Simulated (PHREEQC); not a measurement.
PHREEQC input (Pitzer model, pitzer.dat):

```
SOLUTION 1
  temp 61
  units mol/kgw
  pH 7 charge
  Cl 5.3
  Na 5.3
END
```

Output (species under 1e-08 mol/kgw left out):

```
Initial solution 1.

-----------------------------Solution composition------------------------------

	Elements           Molality       Moles

	Cl                5.300e+00   5.300e+00
	Na                5.300e+00   5.300e+00

----------------------------Description of solution----------------------------

                                       pH  =   6.004      Charge balance
                                       pe  =   4.000
    Specific Conductance (µS/cm,  61°C)  = 426187
                        Density (g/cm³)  =   1.15547
                               Volume (L)  =   1.13352
                        Activity of water  =   0.794
                 Ionic strength (mol/kgw)  =   5.300e+00
                       Mass of water (kg)  =   1.000e+00
                 Total alkalinity (eq/kg)  =   8.945e-15
                       Temperature (°C)  =  61.00
                  Electrical balance (eq)  =   3.125e-13
 Percent error, 100*(Cat-|An|)/(Cat+|An|)  =   0.00
                               Iterations  =   7
                         Gamma iterations  =   4
                      Osmotic coefficient  =   1.20912
                         Density of water  =   0.98267
                                  Total H  = 1.110124e+02
                                  Total O  = 5.550622e+01

----------------------------Distribution of species----------------------------

                                                    MacInnes  MacInnes
                                MacInnes       Log       Log       Log    mole V
   Species          Molality    Activity  Molality  Activity     Gamma  cm³/mol

   OH-             2.336e-07   8.153e-08    -6.632    -7.089    -0.457      4.82
   H+              2.336e-07   9.919e-07    -6.632    -6.004     0.628      0.00
   H2O             5.551e+01   7.938e-01     1.744    -0.100     0.000     18.33
Cl            5.300e+00
   Cl-             5.300e+00   3.275e+00     0.724     0.515    -0.209     20.30
Na            5.300e+00
   Na+             5.300e+00   6.984e+00     0.724     0.844     0.120      1.56

------------------------------Saturation indices-------------------------------

  Phase               SI** log IAP   log K(334 K,   1 atm)

  H2O(g)           -0.79     -0.10    0.69  H2O
  Halite           -0.26      1.36    1.62  NaCl

**For a gas, SI = log10(fugacity). Fugacity = pressure * phi / 1 atm.
  For ideal gases, phi = 1.
```

No solid was allowed to form. Species that the database lacks are ignored. At this temperature some constants are extrapolated from 25 °C, and those without enthalpy data are left unchanged. Rows of some solids may be left out of the saturation table. The pe isn't typed and stays at its default of 4, so the indices of metals, sulfur and redox gases mean little. Solids whose constants lack an enthalpy keep their 25 °C log K in the table.
